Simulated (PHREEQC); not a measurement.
## Metal-bearing waste water: an equilibrium model

Make-up at 69 °C: 0.087 mol MnSO4 and 0.00038 mol NaCl per kg of water. Closed to the air; pH follows from the charge balance.

The numbers come from PHREEQC with the ion-association model, wateq4f.dat.

Each row changes one thing in this solution. Precipitation was switched off in this run.

```tsv
case	pH	ionic strength (mol/kgw)	SO4-2 (mol/kgw)	Cl- (mol/kgw)	Na+ (mol/kgw)	NaSO4- (mol/kgw)	SI of Halite (NaCl)	SI of Mirabilite (Na2SO4:10H2O)
as made	5.88	0.152	0.0378	0.000362	0.000355	2.51e-5	-8.84	-9.80
MnSO4 replaced by NaHSO4 at the same molality	1.67	0.133	0.0230	0.000380	0.0836	0.00377	-6.43	-5.25
MnSO4 replaced by K2SO4 at the same molality	6.78	0.204	0.0581	0.000380	0.000346	3.36e-5	-8.85	-9.71
0.0066 mol/kgw KCl added	5.88	0.160	0.0379	0.00666	0.000355	2.47e-5	-7.58	-9.81
MnSO4 from 0.087 to 0.0435 mol/kgw	5.91	0.0839	0.0209	0.000368	0.000362	1.75e-5	-8.77	-9.90
temperature from 69 to 30 °C	6.30	0.188	0.0468	0.000358	0.000355	2.53e-5	-8.76	-8.14
0.018 mol/kgw LiI added	5.87	0.175	0.0387	0.000362	0.000356	2.44e-5	-8.85	-9.82
```

Species that the database lacks are ignored. Constants without temperature data keep their 25 °C values here.
